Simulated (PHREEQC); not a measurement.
Make-up at 25 °C: 0.0035 mol CuSO4, 0.0055 mol HNO3 and 0.0005 mol NaCl per kg of water. Closed to the air; pH follows from the charge balance.

Equilibrium calculation in PHREEQC: ion-association model, wateq4f.dat.

Problem. Give the saturation index SI = log(IAP/K) of Tenorite (CuO), Chalcanthite (CuSO4:5H2O), before anything precipitates. Which could form?

Solution. Tenorite -5.63; Chalcanthite -2.95. All of them are undersaturated. (pH 2.36.)
